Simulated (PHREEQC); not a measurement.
# Copper plating or etch bath: an equilibrium model

A solution holds 0.028 mol/kgw CuSO4 and 0.085 mol/kgw KCl, at 70 °C. Closed to the air; pH follows from the charge balance.

All values are PHREEQC results (ion-association model, wateq4f.dat), not measurements.

Q: Give the saturation index SI = log(IAP/K) of Tenorite (CuO), Chalcanthite (CuSO4:5H2O), before anything precipitates. Which could form?

A: Tenorite +0.19; Chalcanthite -2.13. Supersaturated: Tenorite. (pH 4.33.)

Away from 25 °C the constants follow the database's enthalpies or fits; those with neither stay at their 25 °C values.
